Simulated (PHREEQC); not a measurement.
Part of a PHREEQC output (ion-association model, wateq4f.dat) (species under 1e-09 mol/kgw left out):

```
Initial solution 1.

-----------------------------Solution composition------------------------------

	Elements           Molality       Moles

	Ag                3.400e-05   3.400e-05
	Br                1.100e-02   1.100e-02
	I                 1.500e-01   1.500e-01
	Li                1.500e-01   1.500e-01
	S(6)              1.700e-05   1.700e-05

----------------------------Description of solution----------------------------

                                       pH  =   2.054      Charge balance
                                       pe  =   4.000
                        Activity of water  =   0.995
                 Ionic strength (mol/kgw)  =   1.611e-01
                       Mass of water (kg)  =   1.000e+00
                 Total alkalinity (eq/kg)  =  -1.100e-02
                       Temperature (°C)  =  35.00
                  Electrical balance (eq)  =  -5.325e-12
 Percent error, 100*(Cat-|An|)/(Cat+|An|)  =  -0.00
                               Iterations  =   9
                                  Total H  = 1.110234e+02
                                  Total O  = 5.550628e+01

----------------------------Distribution of species----------------------------

                                               Log       Log       Log    mole V
   Species          Molality    Activity  Molality  Activity     Gamma  cm³/mol

   H+              1.100e-02   8.834e-03    -1.959    -2.054    -0.095      0.00
   H2O             5.551e+01   9.945e-01     1.744    -0.002     0.000     18.12
Ag            3.400e-05
   AgI4-3          3.096e-05   2.390e-06    -4.509    -5.622    -1.113     (0)
   AgI3-2          2.936e-06   9.404e-07    -5.532    -6.027    -0.494     (0)
   AgI2-           9.949e-08   7.484e-08    -7.002    -7.126    -0.124     (0)
Br            1.100e-02
   Br-             1.100e-02   8.275e-03    -1.959    -2.082    -0.124     (0)
I             1.500e-01
   I-              1.499e-01   1.127e-01    -0.824    -0.948    -0.124     (0)
   AgI4-3          3.096e-05   2.390e-06    -4.509    -5.622    -1.113     (0)
   AgI3-2          2.936e-06   9.404e-07    -5.532    -6.027    -0.494     (0)
   AgI2-           9.949e-08   7.484e-08    -7.002    -7.126    -0.124     (0)
Li            1.500e-01
   Li+             1.500e-01   1.148e-01    -0.824    -0.940    -0.116     (0)
   LiSO4-          2.128e-06   1.594e-06    -5.672    -5.797    -0.125     (0)
S(6)          1.700e-05
   SO4-2           1.024e-05   3.181e-06    -4.990    -5.497    -0.508     (0)
   HSO4-           4.629e-06   3.427e-06    -5.334    -5.465    -0.131     (0)
   LiSO4-          2.128e-06   1.594e-06    -5.672    -5.797    -0.125     (0)

------------------------------Saturation indices-------------------------------

  Phase               SI** log IAP   log K(308 K,   1 atm)

  Ag2O            -40.05    -27.71   12.33  Ag2O
  AgMetal          -7.00    -19.91  -12.91  Ag
  Bromyrite        -6.20    -17.99  -11.79  AgBr
  H2(g)           -12.11    -15.30   -3.19  H2
  H2O(g)           -1.26     -0.00    1.26  H2O
  Iodyrite         -1.43    -16.86  -15.43  AgI
  O2(g)           -55.71    -58.66   -2.96  O2

**For a gas, SI = log10(fugacity). Fugacity = pressure * phi / 1 atm.
  For ideal gases, phi = 1.
```

### Question
What share of the Ag does its main species hold, and what mean charge does dissolved Ag carry?

### Answer
AgI4-3 holds 91 % of the Ag; over all its species the charge per Ag is -2.91.

No solid was allowed to form. Rows of some solids may be left out of the saturation table. The pe isn't typed and stays at its default of 4, so the indices of metals, sulfur and redox gases mean little. Solids whose constants lack an enthalpy keep their 25 °C log K in the table.
